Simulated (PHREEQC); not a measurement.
PHREEQC input (ion-association model, phreeqc.dat):

```
SOLUTION 1
  temp 83
  units mol/kgw
  pH 7 charge
  S(6) 0.1916
  Zn 0.0016
  N(5) 0.011
  Na 0.011
  Mn(2) 0.19
END
```

Output:

```
Initial solution 1.

-----------------------------Solution composition------------------------------

	Elements           Molality       Moles

	Mn(2)             1.900e-01   1.900e-01
	N(5)              1.100e-02   1.100e-02
	Na                1.100e-02   1.100e-02
	S(6)              1.916e-01   1.916e-01
	Zn                1.600e-03   1.600e-03

----------------------------Description of solution----------------------------

                                       pH  =   5.691      Charge balance
                                       pe  =   4.000
    Specific Conductance (µS/cm,  83°C)  = 29136
                        Density (g/cm³)  =   0.99753
                               Volume (L)  =   1.03243
                        Activity of water  =   0.995
                 Ionic strength (mol/kgw)  =   2.996e-01
                       Mass of water (kg)  =   1.000e+00
                 Total alkalinity (eq/kg)  =   3.450e-13
                       Temperature (°C)  =  83.00
                  Electrical balance (eq)  =  -4.937e-10
 Percent error, 100*(Cat-|An|)/(Cat+|An|)  =  -0.00
                               Iterations  =  12
                                  Total H  = 1.110125e+02
                                  Total O  = 5.630564e+01

----------------------------Distribution of species----------------------------

                                               Log       Log       Log    mole V
   Species          Molality    Activity  Molality  Activity     Gamma  cm³/mol

   H+              2.672e-06   2.036e-06    -5.573    -5.691    -0.118      0.00
   OH-             2.230e-07   1.437e-07    -6.652    -6.843    -0.191     -3.63
   H2O             5.551e+01   9.952e-01     1.744    -0.002     0.000     18.58
H(0)          3.378e-23
   H2              1.689e-23   1.810e-23   -22.772   -22.742     0.030     28.57
Mn(2)         1.900e-01
   MnSO4           1.179e-01   1.264e-01    -0.928    -0.898     0.030      8.53
   Mn+2            7.204e-02   1.825e-02    -1.142    -1.739    -0.596    -17.89
   MnOH+           1.749e-05   1.201e-05    -4.757    -4.921    -0.163     (0)
   Mn(NO3)2        2.896e-06   3.103e-06    -5.538    -5.508     0.030     31.72
   Mn(OH)3-        4.921e-20   3.378e-20   -19.308   -19.471    -0.163     (0)
N(5)          1.100e-02
   NO3-            1.099e-02   6.900e-03    -1.959    -2.161    -0.202     32.84
   Mn(NO3)2        2.896e-06   3.103e-06    -5.538    -5.508     0.030     31.72
Na            1.100e-02
   Na+             9.948e-03   6.967e-03    -2.002    -2.157    -0.155      0.72
   NaSO4-          1.052e-03   7.324e-04    -2.978    -3.135    -0.157     14.42
   NaOH            9.344e-20   1.001e-19   -19.029   -19.000     0.030     (0)
O(0)          1.100e-31
   O2              5.500e-32   5.892e-32   -31.260   -31.230     0.030     33.28
S(6)          1.916e-01
   MnSO4           1.179e-01   1.264e-01    -0.928    -0.898     0.030      8.53
   SO4-2           7.137e-02   1.542e-02    -1.146    -1.812    -0.666     18.13
   NaSO4-          1.052e-03   7.324e-04    -2.978    -3.135    -0.157     14.42
   ZnSO4           6.960e-04   7.457e-04    -3.157    -3.127     0.030     16.64
   Zn(SO4)2-2      2.602e-04   6.430e-05    -3.585    -4.192    -0.607     15.16
   HSO4-           1.933e-05   1.363e-05    -4.714    -4.865    -0.152     42.02
Zn            1.600e-03
   ZnSO4           6.960e-04   7.457e-04    -3.157    -3.127     0.030     16.64
   Zn+2            6.395e-04   1.420e-04    -3.194    -3.848    -0.654    -27.00
   Zn(SO4)2-2      2.602e-04   6.430e-05    -3.585    -4.192    -0.607     15.16
   ZnOH+           4.292e-06   3.026e-06    -5.367    -5.519    -0.152     (0)
   Zn(OH)2         3.986e-10   4.270e-10    -9.400    -9.370     0.030     (0)
   Zn(OH)3-        9.362e-16   6.600e-16   -15.029   -15.180    -0.152     (0)
   Zn(OH)4-2       2.069e-22   5.113e-23   -21.684   -22.291    -0.607     (0)

------------------------------Saturation indices-------------------------------

  Phase               SI** log IAP   log K(356 K,   1 atm)

  H2(g)           -19.62    -22.74   -3.13  H2
  H2O(g)           -0.28     -0.00    0.28  H2O
  Hausmannite      -0.71     48.31   49.02  Mn3O4
  Manganite        -6.01     19.33   25.34  MnOOH
  O2(g)           -28.12    -31.23   -3.11  O2
  Pyrochroite      -5.56      9.64   15.20  Mn(OH)2
  Pyrolusite       -4.59     29.02   33.61  MnO2:H2O
  Zn(OH)2(e)       -3.97      7.53   11.50  Zn(OH)2

**For a gas, SI = log10(fugacity). Fugacity = pressure * phi / 1 atm.
  For ideal gases, phi = 1.
```

No solid was allowed to form. Constants without temperature data keep their 25 °C values here. Rows of some solids may be left out of the saturation table. The pe isn't typed and stays at its default of 4, so the indices of metals, sulfur and redox gases mean little. Solids whose constants lack an enthalpy keep their 25 °C log K in the table.
